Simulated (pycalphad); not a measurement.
An equivalent pycalphad script:

```python
from pycalphad import Database, equilibrium, calculate, variables as v
import numpy as np
db = Database('COST507.tdb')
comps = ['AL', 'N', 'VA']
phases = ['ALN', 'FCC_A1', 'GAS', 'LIQUID']
eq = equilibrium(db, comps, phases, {v.X('N'): 0.0039, v.T: np.arange(1850, 499, -50), v.P: 101325, v.N: 1}, output=['HM', 'SM'])
```

Source of the numbers: pycalphad with the COST 507 light-alloy database (1999); pressure 1 atm. These are 1990s assessments: newer ones move some temperatures and phases. Phase fractions are per mole of atoms. Diffusion is slow at the low end, where real alloys seldom reach equilibrium.

Results at three of the temperatures:

```
T = 950.00 K, P = 101325 Pa, N = 1 mol of atoms
G = -40114 J/mol, H = 28010 J/mol, S = 71.71 J/(mol K)  (SER reference)
chemical potentials (J/mol): Al -39036, N -315494
phase             fraction      x(Al)       x(N)
LIQUID              0.9927     0.9997   0.000258
ALN                 0.0073     0.5000     0.5000
```

```
T = 850.00 K, P = 101325 Pa, N = 1 mol of atoms
G = -34070 J/mol, H = 14116 J/mol, S = 56.69 J/(mol K)  (SER reference)
chemical potentials (J/mol): Al -32970, N -315036
phase             fraction      x(Al)       x(N)
FCC_A1              0.9922     1.0000      1e-14
ALN                 0.0078     0.5000     0.5000
```

```
T = 600.00 K, P = 101325 Pa, N = 1 mol of atoms
G = -21138 J/mol, H = 6692 J/mol, S = 46.38 J/(mol K)  (SER reference)
chemical potentials (J/mol): Al -19990, N -314279
phase             fraction      x(Al)       x(N)
FCC_A1              0.9922     1.0000      1e-14
ALN                 0.0078     0.5000     0.5000
```

Changes of the phase set, refined by bisection:

```tsv
T (K)	phases above	phases below
933.3	ALN + LIQUID	ALN + FCC_A1
```

Database names, with the compositions (at.%) that they take in these runs: ALN: Al 50 N 50. FCC_A1 is fcc.
